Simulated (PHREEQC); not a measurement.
Na2CO3 is added in steps, without added water, to 1 kg of water holding 0.084 mol NaHCO3, 0.0024 mol Na2HPO4 and 0.00047 mol NaCl, at 10 °C. Oxygen alone is held at its pressure in air (log pO2 = -0.68). The system is closed to CO2. Solids allowed: Halite, Nahcolite, Natron. Others were left out.

Base run: PHREEQC, ion-association model, wateq4f.dat. Each further column changes one thing. The table gives pH.

| Na2CO3 added (mol) | base | NaHCO3 from 0.084 to 0.168 mol/kgw | temperature from 10 to 50 °C | 0.0062 mol/kgw Na3PO4 added | no solid may form |
|---|---|---|---|---|---|
| 0 | 8.24 | 8.16 | 7.81 | 8.98 | 8.24 |
| 0.033 | 9.60 | 9.23 | 8.88 | 9.69 | 9.60 |
| 0.066 | 9.84 | 9.48 | 9.10 | (withheld) | 9.84 |
| 0.099 | 9.97 | 9.62 | 9.21 | (withheld) | 9.97 |
| 0.132 | 10.06 | 9.72 | 9.28 | 10.10 | 10.06 |
| 0.165 | 10.12 | 9.79 | 9.33 | 10.16 | 10.12 |
| 0.198 | 10.18 | 9.84 | 9.37 | (withheld) | 10.18 |
| 0.231 | 10.22 | 9.89 | 9.40 | 10.25 | 10.22 |
| 0.264 | 10.25 | 9.93 | 9.43 | 10.29 | 10.25 |
| 0.297 | 10.28 | 9.96 | 9.45 | 10.32 | 10.28 |
| 0.33 | 10.31 | 9.99 | 9.47 | (withheld) | 10.31 |

Question: What belongs in the gaps?

Answer: 
- 0.066, 0.0062 mol/kgw Na3PO4 added: 9.90
- 0.099, 0.0062 mol/kgw Na3PO4 added: 10.02
- 0.198, 0.0062 mol/kgw Na3PO4 added: 10.21
- 0.33, 0.0062 mol/kgw Na3PO4 added: 10.34

The ionic strength passes 0.7 mol/kgw, the rough limit of the ion-association models, in part of: base; NaHCO3 from 0.084 to 0.168 mol/kgw; 0.0062 mol/kgw Na3PO4 added; no solid may form. H3PO4, which wateq4f.dat lacks, is added to it with the constant of phreeqc.dat. Away from 25 °C the constants follow the database's enthalpies or fits; those with neither stay at their 25 °C values.
